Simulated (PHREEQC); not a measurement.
KOH is added in steps, without added water, to 1 kg of water holding 0.0013 mol HF, 0.00019 mol (CH3)4NF, 1.2e-06 mol H4SiO4 and 0.03 mol H3PO4, at 85 °C. Oxygen is held at 0.21 atm. The system is closed to CO2. Precipitation was switched off in this run.

Base run: PHREEQC, ion-association model, wateq4f.dat. Each further column changes one thing. The table gives pH.

| KOH added (mol) | base | diluted 2-fold with water | H3PO4 left out | temperature from 85 to 30 °C | solids may form |
|---|---|---|---|---|---|
| 0 | 2.06 | 2.24 | 3.45 | ___ | 2.06 |
| 0.008 | 2.30 | 2.70 | 10.30 | 2.17 | 2.30 |
| 0.016 | 2.60 | 5.32 | 10.62 | ___ | 2.60 |
| 0.02 | 2.79 | 6.47 | ___ | 2.61 | 2.79 |
| 0.028 | 3.48 | 7.48 | 10.87 | 3.26 | 3.48 |
| 0.036 | 6.08 | ___ | 10.97 | 6.22 | 6.08 |
| 0.044 | 6.64 | 10.48 | ___ | 6.78 | 6.64 |
| 0.048 | 6.86 | 10.59 | 11.09 | 7.00 | 6.86 |
| 0.056 | 7.40 | ___ | 11.15 | 7.55 | 7.40 |
| 0.064 | 9.70 | 10.87 | ___ | 10.63 | 9.70 |

Complete the blanks.


- 0, temperature from 85 to 30 °C: 1.97
- 0.016, temperature from 85 to 30 °C: 2.44
- 0.02, H3PO4 left out: 10.72
- 0.036, diluted 2-fold with water: 10.09
- 0.044, H3PO4 left out: 11.05
- 0.056, diluted 2-fold with water: 10.75
- 0.064, H3PO4 left out: 11.20

(CH3)4N+ isn't in the database: it is added as a free cation with an ion size of 4 Å. H3PO4, which wateq4f.dat lacks, is added to it with the constant of phreeqc.dat. Constants without temperature data keep their 25 °C values here. SiF6-2 is the database's only silicon fluoride. Solids allowed in the column 'solids may form': Chalcedony.
